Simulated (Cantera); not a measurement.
Reactions in the system B-Cl-O

Source: NASA polynomial tables (part measured, part estimated), evaluated in Cantera. Values are per mole of reaction as written; species without (g) are pure solids or liquids, kept so even where they would boil at 1 bar. The tables' values for BOCl are old estimates.

O3(g) + 2 B ⇌ B2O3(g)

```csv
T (K),ΔH° (kJ),ΔS° (J/K),ΔG° (kJ),log10 K
300,-977.8,33.2,-987.7,171.97
1573,-988.1,22.9,-1024.0,34.00
1648,-989.2,22.2,-1025.7,32.51
1723,-990.3,21.5,-1027.4,31.15
1798,-991.6,20.8,-1029.0,29.89
1873,-993.0,20.0,-1030.5,28.74
1948,-994.6,19.2,-1032.0,27.67
2023,-996.3,18.3,-1033.4,26.68
2098,-998.2,17.4,-1034.7,25.76
2173,-1000.2,16.5,-1036.0,24.90
2248,-1002.3,15.5,-1037.2,24.10
2323,-1004.6,14.5,-1038.3,23.35
```

6 BOCl(g) ⇌ 2 BCl3(g) + O2(g) + 2 B2O2(g)

| T (K) | ΔH° (kJ) | ΔS° (J/K) | ΔG° (kJ) | log10 K |
|---|---|---|---|---|
| 300 | 179.8 | -153.8 | 226.0 | -39.34 |
| 1573 | 184.1 | -149.4 | 419.2 | -13.92 |
| 1648 | 184.5 | -149.2 | 430.4 | -13.64 |
| 1723 | 184.8 | -149.0 | 441.6 | -13.39 |
| 1798 | 185.2 | -148.8 | 452.7 | -13.15 |
| 1873 | 185.6 | -148.6 | 463.9 | -12.94 |
| 1948 | 186.0 | -148.4 | 475.0 | -12.74 |
| 2023 | 186.4 | -148.2 | 486.1 | -12.55 |
| 2098 | 186.8 | -148.0 | 497.2 | -12.38 |
| 2173 | 187.2 | -147.8 | 508.3 | -12.22 |
| 2248 | 187.6 | -147.6 | 519.4 | -12.07 |
| 2323 | 188.1 | -147.4 | 530.5 | -11.93 |

BCl3(g) ⇌ 3 Cl(g) + B

```json
[
 {"T (K)": "300", "ΔH° (kJ)": "766.9", "ΔS° (J/K)": "211.3", "ΔG° (kJ)": "703.5", "log10 K": "-122.48"},
 {"T (K)": "1573", "ΔH° (kJ)": "782.9", "ΔS° (J/K)": "233.1", "ΔG° (kJ)": "416.2", "log10 K": "-13.82"},
 {"T (K)": "1648", "ΔH° (kJ)": "783.7", "ΔS° (J/K)": "233.7", "ΔG° (kJ)": "398.6", "log10 K": "-12.64"},
 {"T (K)": "1723", "ΔH° (kJ)": "784.5", "ΔS° (J/K)": "234.1", "ΔG° (kJ)": "381.1", "log10 K": "-11.55"},
 {"T (K)": "1798", "ΔH° (kJ)": "785.4", "ΔS° (J/K)": "234.6", "ΔG° (kJ)": "363.5", "log10 K": "-10.56"},
 {"T (K)": "1873", "ΔH° (kJ)": "786.2", "ΔS° (J/K)": "235.1", "ΔG° (kJ)": "345.9", "log10 K": "-9.65"},
 {"T (K)": "1948", "ΔH° (kJ)": "787.0", "ΔS° (J/K)": "235.5", "ΔG° (kJ)": "328.3", "log10 K": "-8.80"},
 {"T (K)": "2023", "ΔH° (kJ)": "787.8", "ΔS° (J/K)": "235.9", "ΔG° (kJ)": "310.6", "log10 K": "-8.02"},
 {"T (K)": "2098", "ΔH° (kJ)": "788.7", "ΔS° (J/K)": "236.3", "ΔG° (kJ)": "292.9", "log10 K": "-7.29"},
 {"T (K)": "2173", "ΔH° (kJ)": "789.5", "ΔS° (J/K)": "236.7", "ΔG° (kJ)": "275.1", "log10 K": "-6.61"},
 {"T (K)": "2248", "ΔH° (kJ)": "790.4", "ΔS° (J/K)": "237.1", "ΔG° (kJ)": "257.4", "log10 K": "-5.98"},
 {"T (K)": "2323", "ΔH° (kJ)": "791.2", "ΔS° (J/K)": "237.5", "ΔG° (kJ)": "239.6", "log10 K": "-5.39"}
]
```

3 B2O2(g) + O3(g) ⇌ 3 B2O3(g)

| T (K) | ΔH° (kJ) | ΔS° (J/K) | ΔG° (kJ) | log10 K |
|---|---|---|---|---|
| 300 | -1281.6 | -115.6 | -1247.0 | 217.11 |
| 1573 | -1285.6 | -123.1 | -1091.9 | 36.26 |
| 1648 | -1285.7 | -123.2 | -1082.7 | 34.32 |
| 1723 | -1286.0 | -123.4 | -1073.4 | 32.54 |
| 1798 | -1286.3 | -123.5 | -1064.2 | 30.92 |
| 1873 | -1286.7 | -123.8 | -1054.9 | 29.42 |
| 1948 | -1287.2 | -124.0 | -1045.6 | 28.04 |
| 2023 | -1287.8 | -124.3 | -1036.3 | 26.76 |
| 2098 | -1288.6 | -124.7 | -1027.0 | 25.57 |
| 2173 | -1289.5 | -125.1 | -1017.6 | 24.46 |
| 2248 | -1290.5 | -125.6 | -1008.2 | 23.43 |
| 2323 | -1291.6 | -126.1 | -998.7 | 22.46 |
